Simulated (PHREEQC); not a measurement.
Model water analysis in mg/kgw, 30 °C, pH 6.55, pe 9.6: Na 74.8; K 14.5; Ca 109; Mg 17.5; Cl 165; S(6) as SO4 69.4; Alkalinity as HCO3 263; Ni 0.331; O(0) (dissolved oxygen) 0.084; Ba 2.75; Br 1.52.

Valence states are taken as typed.

All values are PHREEQC results (ion-association model, wateq4f.dat), not measurements.

Problem. Give the saturation index SI = log(IAP/K) of Epsomite (MgSO4:7H2O), Nahcolite (NaHCO3), before anything precipitates. Which could form?

Solution. Epsomite -4.73; Nahcolite -4.47. All of them are undersaturated. (pH 6.55.)

The database's nickel carbonate constants are estimates that later reviews lower a good deal.
